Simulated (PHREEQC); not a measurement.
# Nickel, zinc or cadmium bath: an equilibrium model

Consider water at 55 °C with 0.0029 mol ZnSO4 and 0.068 mol HCl per kg of water. Closed to the air; pH follows from the charge balance.

Computed with PHREEQC (ion-association model, phreeqc.dat).

Each row changes one thing in this solution. This is a speciation only: nothing precipitates in the calculation.

| case | pH | ionic strength (mol/kgw) | HSO4- (mol/kgw) | Zn+2 (mol/kgw) | ZnCl+ (mol/kgw) | SO4-2 (mol/kgw) |
|---|---|---|---|---|---|---|
| as made | 1.26 | 0.0734 | 0.00241 | 0.00228 | 0.000543 | 0.000443 |
| HCl from 0.068 to 0.68 mol/kgw | 0.30 | 0.682 | 0.00278 | 0.00100 | 0.00108 | 0.000121 |
| 0.012 mol/kgw Li2CO3 added | 1.46 | 0.0738 | 0.00218 | 0.00227 | 0.000539 | 0.000630 |
| ZnSO4 from 0.0029 to 0.0058 mol/kgw | 1.28 | 0.0788 | 0.00471 | 0.00453 | 0.00104 | 0.000916 |
| 0.015 mol/kgw BaBr2 added | 1.27 | 0.118 | 0.00208 | 0.00236 | 0.000479 | 0.000443 |
| 0.009 mol/kgw TMAH added | 1.33 | 0.0735 | 0.00235 | 0.00228 | 0.000542 | 0.000500 |

Species that the database lacks are ignored. Some of these states are supersaturated (in Barite, for instance). Away from 25 °C the constants follow the database's enthalpies or fits; those with neither stay at their 25 °C values.
